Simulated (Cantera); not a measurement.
**Silicon carbide growth: CH₃SiH₃ + CH₄ + H₂**

Charge: 1 mol CH₃SiH₃, 0.55 mol CH₄, a varied amount of H₂, equilibrated at 1330 Pa.

These are equilibrium values from Cantera (NASA tables, ideal gas, pure condensed phases), not measurements of a reactor. Candidate condensed phases: C, C₆H₆, C₇H₈, C₈H₁₈, Si, SiC; 87 gas species. The feed counts by its element totals alone. The numbers say what is thermodynamically allowed, not how fast it happens.

Stable condensed phases:

```
T in K \ n(H₂) in mol
         150 200 270 350 470 620 830
   2173    A   A   B   C   C   C   C
   2073    A   A   A   B   B   B   B
   1973    A   A   A   A   A   B   B
   1873    A   A   A   A   A   A   A
   1773    A   A   A   A   A   A   A
   1673    A   A   A   A   A   A   A
   1573    A   A   A   A   A   A   A
   1473    A   A   A   A   A   A   A
   1373    A   A   A   A   A   A   A
   1273    A   A   A   A   A   A   A
   1173    A   A   A   A   A   A   A
   1073    A   A   A   A   A   A   A
```

A: C + SiC; B: SiC; C: gas only.
